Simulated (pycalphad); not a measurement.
All values are pycalphad results on the COST 507 light-alloy database (1999) (1 atm), not direct measurements. The database dates from 1999; later assessments differ in places, in temperatures and in the compounds included. Phase fractions are per mole of atoms.

Give the equilibrium state of Al-11.25N (at.%) at 1500 K.


```
T = 1500.00 K, P = 101325 Pa, N = 1 mol of atoms
G = -109094 J/mol, H = 6705 J/mol, S = 77.20 J/(mol K)  (SER reference)
chemical potentials (J/mol): Al -82932, N -315483
phase             fraction      x(Al)       x(N)
LIQUID              0.7761     0.9993   0.000728
ALN                 0.2239     0.5000     0.5000
```

Give the equilibrium state of Al-11.25N (at.%) at 700 K.


```
T = 700.00 K, P = 101325 Pa, N = 1 mol of atoms
G = -57445 J/mol, H = -25570 J/mol, S = 45.54 J/(mol K)  (SER reference)
chemical potentials (J/mol): Al -24872, N -314411
phase             fraction      x(Al)       x(N)
FCC_A1              0.7750     1.0000      1e-14
ALN                 0.2250     0.5000     0.5000
```

Database names, with the compositions (at.%) that they take in these runs: ALN: Al 50 N 50. FCC_A1 is fcc.
